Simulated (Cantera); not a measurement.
Input: 1 mol Si, a varied amount of CO2, 1.8 mol H2, at 10.0 mbar.

Cantera equilibrium calculation (NASA polynomials, part measured and part estimated; ideal gas, pure solids and liquids). Candidate condensed phases: C, C6H6, C7H8, C8H18, H2O, Si, SiC, SiO2; 123 gas species. Mutual solubility and eutectic melting of coexisting phases are not modelled. The tables hold silica as quartz up to 1696 K and as liquid above; real silica turns to tridymite and cristobalite and melts near 1996 K. The numbers say what is thermodynamically allowed, not how fast it happens.

Stable condensed phases, one row left out:

```
T in °C \ n(CO2) in mol
         0.039 0.053 0.074   0.1  0.14   0.2  0.27  0.38  0.52  0.72     1
   1650      A     A     A     A     A     A     A     A     B     B     C
   1625      A     A     A     A     A     A     A     A     B     B     C
   1600      A     A     A     A     A     A     A     A     B     B     C
   1575      A     A     A     A     A     A     A     A     B     B     C
   1550      A     A     A     A     A     A     A     A     B     B     C
   1525      A     A     A     A     A     A     A     A     B     B     C
   1475      A     A     A     A     A     A     A     B     B     B     C
   1450      A     A     A     A     A     A     A     B     B     B     C
   1425      A     A     A     A     A     A     A     B     B     B     C
   1400      A     A     A     A     A     A     A     B     B     B     C
   1375      A     A     A     A     A     A     A     B     B     B     C
   1350      A     A     A     A     A     A     A     B     D     D     D
```

A: Si + SiC; B: SiC; C: gas only; D: SiC + SiO2.

Question: Give the row for 1500 °C.

Answer: 0.039: Si + SiC; 0.053: Si + SiC; 0.074: Si + SiC; 0.1: Si + SiC; 0.14: Si + SiC; 0.2: Si + SiC; 0.27: Si + SiC; 0.38: SiC; 0.52: SiC; 0.72: SiC; 1: gas only.
